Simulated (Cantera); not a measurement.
Input: 1 mol Ti(NMe₂)₄, 0.66 mol N₂, 1.5 mol H₂, at 0.980 bar.

These are equilibrium values from Cantera (NASA tables, ideal gas, pure condensed phases), not measurements of a reactor. Candidate condensed phases: C, C₆H₆, C₇H₈, C₈H₁₈, Ti, TiC, TiN; 93 gas species. The feed counts by its element totals alone. TiN: taken at fixed stoichiometry. The numbers say what is thermodynamically allowed, not how fast it happens.

At 1623 K, list the 6 most abundant gas species with their mole fractions, and the condensed phases.

H₂ 0.860, N₂ 0.138, CH₄ 0.00108, HCN 0.000810, H 6.48e-5, C₂H₂ (acetylene) 3.00e-5. Condensed: C(graphite) + TiN(s).
